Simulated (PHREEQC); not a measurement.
## Metal-bearing waste water (model solution)

Make-up at 25 °C: 0.041 mol FeCl3 and 0.24 mol CaCl2 per kg of water. Closed to the air; pH follows from the charge balance.

The numbers come from PHREEQC with the ion-association model, phreeqc.dat.

Problem. Give the saturation index SI = log(IAP/K) of Fe(OH)3(a) (Fe(OH)3), Goethite (FeOOH), Hematite (Fe2O3), before anything precipitates. Which could form?

Solution. Fe(OH)3(a) -1.11; Goethite +4.79; Hematite +11.59. Supersaturated: Goethite, Hematite. (pH 2.41.)

Caution: at this ionic strength the ion-association model is outside its range; a Pitzer model would be the better tool where its parameters exist.

A positive SI says that a solid can form, not how fast.
